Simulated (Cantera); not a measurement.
Cantera run:

```python
import numpy as np
import cantera as ct

gas_names = """
    H HNO HNO2 HNO3 HO2 H2 H2O H2O2 N NH NH2 NH3 NH2OH NO NO2 NO3 N2 N2H2 N2H4 N2O O OH O2 O3 Si SiH
    SiH2 SiH3 SiH4 SiN SiO SiO2 Si2 Si2N Si3
""".split()
cond_names = """
    H2O(s) H2O(L) Si(cr) Si(L) SiO2(Lqz) SiO2(hqz) SiO2(L) Si2N2O(s) Si3N4(a)
""".split()


# ... load() reads the species with a 1 bar reference pressure and builds the phases ...
atoms = {
    'Si': {'Si': 1},
    'O2': {'O': 2},
    'H2': {'H': 2},
    'N2O': {'N': 2, 'O': 1},
}
top_T = {'Si2N2O(s)': 2100, 'Si3N4(a)': 2400}  # K; cautious upper limits of use, not melting points


# ... equilibrate(T, P, feed) seeds the gas with the atoms and calls Mixture.equilibrate('TP', solver="vcs", rtol=1e-11, max_steps=5000) ...
results = []
feed = {'Si': 1, 'O2': 0.0022, 'H2': 430, 'N2O': 0.53}  # mol
for P in [0.1, 1.5, 22, 320, 4600, 68000, 1000000]:
    for T in [1200, 1250, 1300, 1350, 1400, 1450, 1500, 1550, 1600]:
        mix = equilibrate(T, P, feed)
        results.append((T, P, feed, dict(zip(mix.species_names, mix.species_moles))))

for T, P, feed, n in results:
    print(f"{T:7g} {P:10.4g}  " + (" + ".join(c for c in cond_names if n.get(c, 0) > 1e-12) or "gas only"))
```

Result:

```
   1200        0.1  Si(cr)
   1250        0.1  Si(cr)
   1300        0.1  Si(cr)
   1350        0.1  Si(cr)
   1400        0.1  Si(cr)
   1450        0.1  gas only
   1500        0.1  gas only
   1550        0.1  gas only
   1600        0.1  gas only
   1200        1.5  Si2N2O(s)
   1250        1.5  Si(cr) + Si2N2O(s)
   1300        1.5  Si(cr)
   1350        1.5  Si(cr)
   1400        1.5  Si(cr)
   1450        1.5  Si(cr)
   1500        1.5  Si(cr)
   1550        1.5  gas only
   1600        1.5  gas only
   1200         22  SiO2(hqz) + Si2N2O(s)
   1250         22  Si2N2O(s)
   1300         22  Si(cr) + Si2N2O(s)
   1350         22  Si(cr) + Si2N2O(s)
   1400         22  Si(cr)
   1450         22  Si(cr)
   1500         22  Si(cr)
   1550         22  Si(cr)
   1600         22  Si(cr)
   1200        320  SiO2(hqz) + Si2N2O(s)
   1250        320  SiO2(hqz) + Si2N2O(s)
   1300        320  Si2N2O(s)
   1350        320  Si2N2O(s)
   1400        320  Si(cr) + Si2N2O(s)
   1450        320  Si(cr) + Si2N2O(s)
   1500        320  Si(cr)
   1550        320  Si(cr)
   1600        320  Si(cr)
   1200       4600  SiO2(hqz) + Si2N2O(s)
   1250       4600  SiO2(hqz) + Si2N2O(s)
   1300       4600  SiO2(hqz) + Si2N2O(s)
   1350       4600  SiO2(hqz) + Si2N2O(s)
   1400       4600  Si2N2O(s)
   1450       4600  Si2N2O(s)
   1500       4600  Si2N2O(s)
   1550       4600  Si(cr) + Si2N2O(s)
   1600       4600  Si(cr) + Si2N2O(s)
   1200    6.8e+04  SiO2(hqz) + Si2N2O(s)
   1250    6.8e+04  SiO2(hqz) + Si2N2O(s)
   1300    6.8e+04  SiO2(hqz) + Si2N2O(s)
   1350    6.8e+04  SiO2(hqz) + Si2N2O(s)
   1400    6.8e+04  SiO2(hqz) + Si2N2O(s)
   1450    6.8e+04  SiO2(hqz) + Si2N2O(s)
   1500    6.8e+04  SiO2(hqz) + Si2N2O(s)
   1550    6.8e+04  Si2N2O(s)
   1600    6.8e+04  Si2N2O(s)
   1200      1e+06  SiO2(hqz) + Si2N2O(s)
   1250      1e+06  SiO2(hqz) + Si2N2O(s)
   1300      1e+06  SiO2(hqz) + Si2N2O(s)
   1350      1e+06  SiO2(hqz) + Si2N2O(s)
   1400      1e+06  SiO2(hqz) + Si2N2O(s)
   1450      1e+06  SiO2(hqz) + Si2N2O(s)
   1500      1e+06  SiO2(hqz) + Si2N2O(s)
   1550      1e+06  Si2N2O(s)
   1600      1e+06  Si2N2O(s)
```

These are equilibrium values from Cantera (NASA tables, ideal gas, pure condensed phases), not measurements of a reactor. Mutual solubility and eutectic melting of coexisting phases are not modelled. The tables hold silica as quartz up to 1696 K and as liquid above; real silica turns to tridymite and cristobalite and melts near 1996 K.
